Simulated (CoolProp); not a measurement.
The fluid at 404.41 K and 5.78 MPa (supercritical) is heated at constant pressure to 415.9 K. The same conditions are run with several fluids, on thermodynamics alone (safety and materials aside).

The numbers come from the reference Helmholtz-energy equation of state of each fluid (CHF3 (R23): Penoncello 2003; dry air: Lemmon 2000; propane: Lemmon 2009; c-C4F8 (RC318): Platzer 1990; R124: de Vries 1995) in CoolProp. The equations of Platzer and Polt are older, rougher fits. Blends and air are pseudo-pure fits.

| fluid | heat (kJ/kg) | final density (kg/m³) |
|---|---|---|
| CHF3 (R23) | 12.2 | … |
| dry air | … | 47.6 |
| propane | 44.9 | 122 |
| c-C4F8 (RC318) | 17.4 | … |
| R124 | 22.7 | … |

Question: What belongs in the gaps?

Answer: 
- CHF3 (R23), final density (kg/m³): 134
- dry air, heat (kJ/kg): 12.1
- c-C4F8 (RC318), final density (kg/m³): 880
- R124, final density (kg/m³): 726
